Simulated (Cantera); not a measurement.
# Premixed flame

A freely propagating, adiabatic, planar premixed flame of CO : H2 : CH4 : O2 : N2 = 1 : 0.047 : 0.12 : 0.636 : 2.8 (molar parts), equivalence ratio 1.2, unburnt at 625 K and 410000 Pa; mixture-averaged transport, grid criteria slope 0.08 and curve 0.16, no radiation.

Computed with Cantera and GRI-Mech 3.0 (53 species, 325 reactions). Burning velocities carry a grid error of a few per cent, more on coarse grids.

```csv
z (mm),T (K),u (m/s),x CO,x H2,x CH4,x H2O2,x C2H2,x CH2CO
-0.323,625,1.43,0.217,0.0102,0.0261,<1e-8,<1e-8,<1e-8
-0.216,625,1.43,0.217,0.0102,0.0261,5.91e-8,<1e-8,<1e-8
-0.162,626,1.44,0.217,0.0102,0.0260,3.75e-7,<1e-8,<1e-8
-0.108,633,1.45,0.217,0.0103,0.0259,3.31e-6,<1e-8,2.69e-8
-0.0539,753,1.73,0.214,0.0103,0.0234,4.42e-5,2.61e-8,1.77e-6
-0.0269,1073,2.46,0.204,0.0103,0.0160,4.97e-5,1.77e-7,9.94e-6
0,1505,3.41,0.182,0.00906,0.00420,4.07e-6,6.01e-7,1.00e-5
0.0269,1749,3.91,0.151,0.00639,0.000216,1.07e-6,6.10e-8,9.10e-7
0.0539,1877,4.14,0.126,0.00574,4.77e-6,7.04e-7,<1e-8,2.40e-8
0.108,2021,4.39,0.104,0.00602,<1e-8,4.20e-7,<1e-8,<1e-8
0.216,2157,4.65,0.0918,0.00559,<1e-8,2.52e-7,<1e-8,<1e-8
0.431,2273,4.86,0.0827,0.00477,<1e-8,1.57e-7,<1e-8,<1e-8
0.862,2359,5.01,0.0745,0.00409,<1e-8,1.03e-7,<1e-8,<1e-8
```
x: mole fraction of selected species; z is measured from the peak of heat release.

```yaml
laminar_burning_velocity: 143 cm/s
thermal_thickness: 0.108 mm
peak x(H2O2): 5.85e-5
peak x(C2H2): 6.02e-7
peak x(CH2CO): 1.31e-5
grid_points: 130
```
